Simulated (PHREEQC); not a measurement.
Synthetic water in mmol/kgw, 55 °C, pH 6.08, pe 8.4:

```tsv
constituent	mmol/kgw
Na	0.00144
K	0.000333
Ca	0.00215
Mg	0.00122
Cl	0.00415
S(6)	0.00084
Alkalinity (meq/kgw)	0.00242
Sr	4.83e-05
Zn	7.04e-06
Cu(2)	3.33e-06
Si	8.22e-06
```

Valence states are taken as typed.

Equilibrium calculation in PHREEQC: ion-association model, phreeqc.dat.

Question: Give the saturation index SI = log(IAP/K) of Chalcedony (SiO2), Quartz (SiO2), SiO2(a) (SiO2), before anything precipitates. Which could form?

Answer: Chalcedony -4.85; Quartz -4.51; SiO2(a) -5.60. All of them are undersaturated. (pH 6.08.)

At this temperature some constants are extrapolated from 25 °C, and those without enthalpy data are left unchanged.

A positive SI says that a solid can form, not how fast.
